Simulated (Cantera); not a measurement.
**Reactions in the system F-Mg-S**

Source: NASA polynomial tables (part measured, part estimated), evaluated in Cantera. Values are per mole of reaction as written; species without (g) are pure solids or liquids, kept so even where they would boil at 1 bar.

3 MgF2 + S = SF6(g) + 3 Mg

```
T (K)  ΔH° (kJ)  ΔS° (J/K)  ΔG° (kJ)  log10 K      condensed phases
-----  --------  ---------  --------  -------  --------------------
775      2131.1      141.2    2021.6  -136.25  MgF2(s), S(l), Mg(s)
800      2130.3      140.3    2018.1  -131.77  MgF2(s), S(l), Mg(s)
825      2129.6      139.3    2014.6  -127.55  MgF2(s), S(l), Mg(s)
850      2128.8      138.4    2011.1  -123.59  MgF2(s), S(l), Mg(s)
875      2128.1      137.6    2007.7  -119.85  MgF2(s), S(l), Mg(s)
900      2127.3      136.7    2004.3  -116.32  MgF2(s), S(l), Mg(s)
925      2151.8      163.2    2000.8  -112.98  MgF2(s), S(l), Mg(l)
950      2151.2      162.6    1996.7  -109.79  MgF2(s), S(l), Mg(l)
975      2150.6      162.0    1992.7  -106.75  MgF2(s), S(l), Mg(l)
1000     2150.1      161.5    1988.6  -103.87  MgF2(s), S(l), Mg(l)
```

S2(g) + 6 MgF2 = 6 Mg + 2 SF6(g)

```json
[
 {"T (K)": "775", "ΔH° (kJ)": "4153.0", "ΔS° (J/K)": "158.5", "ΔG° (kJ)": "4030.2", "log10 K": "-271.63", "condensed phases": "MgF2(s), Mg(s)"},
 {"T (K)": "800", "ΔH° (kJ)": "4152.1", "ΔS° (J/K)": "157.4", "ΔG° (kJ)": "4026.2", "log10 K": "-262.88", "condensed phases": "MgF2(s), Mg(s)"},
 {"T (K)": "825", "ΔH° (kJ)": "4151.3", "ΔS° (J/K)": "156.3", "ΔG° (kJ)": "4022.3", "log10 K": "-254.67", "condensed phases": "MgF2(s), Mg(s)"},
 {"T (K)": "850", "ΔH° (kJ)": "4150.5", "ΔS° (J/K)": "155.4", "ΔG° (kJ)": "4018.4", "log10 K": "-246.94", "condensed phases": "MgF2(s), Mg(s)"},
 {"T (K)": "875", "ΔH° (kJ)": "4149.7", "ΔS° (J/K)": "154.5", "ΔG° (kJ)": "4014.6", "log10 K": "-239.65", "condensed phases": "MgF2(s), Mg(s)"},
 {"T (K)": "900", "ΔH° (kJ)": "4149.0", "ΔS° (J/K)": "153.7", "ΔG° (kJ)": "4010.7", "log10 K": "-232.77", "condensed phases": "MgF2(s), Mg(s)"},
 {"T (K)": "925", "ΔH° (kJ)": "4198.8", "ΔS° (J/K)": "207.6", "ΔG° (kJ)": "4006.8", "log10 K": "-226.26", "condensed phases": "MgF2(s), Mg(l)"},
 {"T (K)": "950", "ΔH° (kJ)": "4198.4", "ΔS° (J/K)": "207.2", "ΔG° (kJ)": "4001.6", "log10 K": "-220.02", "condensed phases": "MgF2(s), Mg(l)"},
 {"T (K)": "975", "ΔH° (kJ)": "4198.0", "ΔS° (J/K)": "206.8", "ΔG° (kJ)": "3996.4", "log10 K": "-214.10", "condensed phases": "MgF2(s), Mg(l)"},
 {"T (K)": "1000", "ΔH° (kJ)": "4197.6", "ΔS° (J/K)": "206.4", "ΔG° (kJ)": "3991.2", "log10 K": "-208.48", "condensed phases": "MgF2(s), Mg(l)"}
]
```
